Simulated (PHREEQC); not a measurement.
Acid mine or pickling water: speciation

A made-up water analysis in mg/L, 65 °C, pH 4.13, pe 8.3:

```tsv
constituent	mg/L
Na	225
K	2.06
Ca	43.2
Mg	53.3
Cl	58
S(6) as SO4	729
Cu(2)	3.15
Cd	2.05
Sr	25.4
Br	0.351
Fe(3)	5.14
```

Valence states are taken as typed.

Model: ion-association model, wateq4f.dat, run in PHREEQC.

No solid was allowed to form.

What ionic strength, charge-balance error does the model give?

ionic strength 0.0215 mol/kgw; charge-balance error 1.9 %.

In which forms is Mg present?

MgSO4 51 %, Mg+2 49 % of the Mg.

Saturation is exceeded, for instance for Jarosite-K, Celestite; the values hold only as long as no solid forms. Complexes and solids missing from the database can't appear. At this temperature some constants are extrapolated from 25 °C, and those without enthalpy data are left unchanged.
